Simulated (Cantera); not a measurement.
A perfectly stirred reactor is fed with C2H4 : O2 : N2 = 1 : 3.75 : 14.1 (molar parts), equivalence ratio 0.80, at 7500 Torr; it is adiabatic with a 600 K inlet, and is followed from long to short residence time, starting on the burning branch (τ in s: 0.2, 0.095, 0.047, 0.023, 0.011, 0.0054, 0.0027, 0.0013, 0.00063, 0.00031, 0.00015, 7.4e-05, 3.6e-05).

Cantera simulation using GRI-Mech 3.0 (53 species, 325 reactions); the numbers are that mechanism's predictions, not measurements. GRI-Mech 3.0 was tuned for natural gas; its chemistry of ethylene as a main component is partial and can be far from experiment.

### Question
What does this change do: N2 14.1 to 18 parts?

### Answer
```csv
quantity,before,after
"blow-out, bracketed by the residence times tried","burning at 36.0 µs, the shortest tried","burning at 36.0 µs, the shortest tried"
x(C2H4) at τ = 0.200 s,7.90e-8,2.38e-7
x(O2) at τ = 0.200 s,0.0370,0.0320
x(C2H6) at τ = 0.200 s,<1e-12,<1e-12
x(H2O) at τ = 0.200 s,0.103,0.0870
x(H) at τ = 0.200 s,0.000108,1.60e-5
x(C2H4) at τ = 2.70 ms,5.00e-6,1.10e-5
x(O2) at τ = 2.70 ms,0.0401,0.0335
x(C2H6) at τ = 2.70 ms,2.90e-12,1.71e-11
x(H2O) at τ = 2.70 ms,0.103,0.0863
x(H) at τ = 2.70 ms,0.000154,6.18e-5
```

### Question
What does this change do: C2H4 1 to 1.5 parts?

### Answer
```json
[
 {"quantity": "blow-out, bracketed by the residence times tried", "before": "burning at 36.0 µs, the shortest tried", "after": "burning at 36.0 µs, the shortest tried"},
 {"quantity": "x(C2H4) at τ = 0.200 s", "before": "7.90e-8", "after": "5.83e-8"},
 {"quantity": "x(O2) at τ = 0.200 s", "before": "0.0370", "after": "0.000615"},
 {"quantity": "x(C2H6) at τ = 0.200 s", "before": "<1e-12", "after": "<1e-12"},
 {"quantity": "x(H2O) at τ = 0.200 s", "before": "0.103", "after": "0.132"},
 {"quantity": "x(H) at τ = 0.200 s", "before": "0.000108", "after": "0.00141"},
 {"quantity": "x(C2H4) at τ = 2.70 ms", "before": "5.00e-6", "after": "3.63e-6"},
 {"quantity": "x(O2) at τ = 2.70 ms", "before": "0.0401", "after": "0.00110"},
 {"quantity": "x(C2H6) at τ = 2.70 ms", "before": "2.90e-12", "after": "1.87e-11"},
 {"quantity": "x(H2O) at τ = 2.70 ms", "before": "0.103", "after": "0.131"},
 {"quantity": "x(H) at τ = 2.70 ms", "before": "0.000154", "after": "0.00179"}
]
```

### Question
What does this change do: pressure from 7500 Torr to 825 Torr?

### Answer
| quantity | before | after |
|---|---|---|
| blow-out, bracketed by the residence times tried | burning at 36.0 µs, the shortest tried | burning at 36.0 µs, the shortest tried |
| x(C2H4) at τ = 0.200 s | 7.90e-8 | 3.84e-7 |
| x(O2) at τ = 0.200 s | 0.0370 | 0.0393 |
| x(C2H6) at τ = 0.200 s | <1e-12 | <1e-12 |
| x(H2O) at τ = 0.200 s | 0.103 | 0.101 |
| x(H) at τ = 0.200 s | 0.000108 | 0.000423 |
| x(C2H4) at τ = 2.70 ms | 5.00e-6 | 1.40e-5 |
| x(O2) at τ = 2.70 ms | 0.0401 | 0.0459 |
| x(C2H6) at τ = 2.70 ms | 2.90e-12 | 6.42e-12 |
| x(H2O) at τ = 2.70 ms | 0.103 | 0.0956 |
| x(H) at τ = 2.70 ms | 0.000154 | 0.00212 |
